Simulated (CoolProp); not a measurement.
Vapour-liquid equilibrium of R134a (1) + CF3OCH3 (HFE-143m) (2) at 312.6 K; x and y are mole fractions of (1).

Model: multi-fluid Helmholtz-energy mixture model, Tillner-Roth 1994 and Akasaka 2012; pair parameters Bell 2016, in CoolProp.

```
x     bubble pressure, mixture model (MPa)  bubble pressure, Raoult's law (MPa)  y, mixture model  y, Raoult's law
----  ------------------------------------  -----------------------------------  ----------------  ---------------
0.05                                0.8682                               0.8654             0.058            0.058
0.2                                 0.8959                               0.8870             0.224            0.226
0.35                                0.9205                               0.9085             0.380            0.386
0.5                                 0.9427                               0.9300             0.529            0.539
0.65                                0.9626                               0.9515             0.673            0.684
0.8                                 0.9805                               0.9730             0.814            0.824
0.95                                0.9967                               0.9945             0.954            0.957
```

The largest gap from Raoult's law is +1.4 % in bubble pressure, at x = 0.5. No azeotrope shows between x = 0.05 and 0.95.

Pair parameters are fitted to limited data, so mixtures are less certain than the pure fluids.
